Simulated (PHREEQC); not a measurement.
Part of a PHREEQC output (ion-association model, wateq4f.dat) (species under 1e-09 mol/kgw left out):

```
Initial solution 1.

-----------------------------Solution composition------------------------------

	Elements           Molality       Moles

	F                 9.600e-02   9.600e-02
	K                 3.700e-02   3.700e-02

----------------------------Description of solution----------------------------

                                       pH  =   2.976      Charge balance
                                       pe  =   4.000
                        Activity of water  =   0.998
                 Ionic strength (mol/kgw)  =   3.822e-02
                       Mass of water (kg)  =   1.000e+00
                 Total alkalinity (eq/kg)  =  -5.900e-02
                       Temperature (°C)  =  25.00
                  Electrical balance (eq)  =  -9.925e-16
 Percent error, 100*(Cat-|An|)/(Cat+|An|)  =  -0.00
                               Iterations  =   8
                                  Total H  = 1.110714e+02
                                  Total O  = 5.550622e+01

----------------------------Distribution of species----------------------------

                                               Log       Log       Log    mole V
   Species          Molality    Activity  Molality  Activity     Gamma  cm³/mol

   H+              1.223e-03   1.057e-03    -2.913    -2.976    -0.063      0.00
   H2O             5.551e+01   9.979e-01     1.744    -0.001     0.000     18.07
F             9.600e-02
   HF              4.274e-02   4.312e-02    -1.369    -1.365     0.004     (0)
   F-              3.280e-02   2.719e-02    -1.484    -1.566    -0.081     (0)
   HF2-            5.426e-03   4.499e-03    -2.265    -2.347    -0.081     (0)
   H2F2            4.803e-03   4.846e-03    -2.318    -2.315     0.004     (0)
K             3.700e-02
   K+              3.700e-02   3.072e-02    -1.432    -1.513    -0.081     (0)

------------------------------Saturation indices-------------------------------

  Phase               SI** log IAP   log K(298 K,   1 atm)

  H2(g)           -13.95    -17.10   -3.15  H2
  H2O(g)           -1.51     -0.00    1.51  H2O
  O2(g)           -55.29    -58.18   -2.89  O2

**For a gas, SI = log10(fugacity). Fugacity = pressure * phi / 1 atm.
  For ideal gases, phi = 1.
```

What share of the F does its main species hold, and what mean charge does dissolved F carry?

HF holds 45 % of the F; over all its species the charge per F is -0.40.

Precipitation was switched off in this run. Complexes and solids missing from the database can't appear. wateq4f.dat counts part of the HF as a dimer, H2F2, which phreeqc.dat doesn't know; its constant is uncertain. Rows of some solids may be left out of the saturation table. The pe isn't typed and stays at its default of 4, so the indices of metals, sulfur and redox gases mean little.
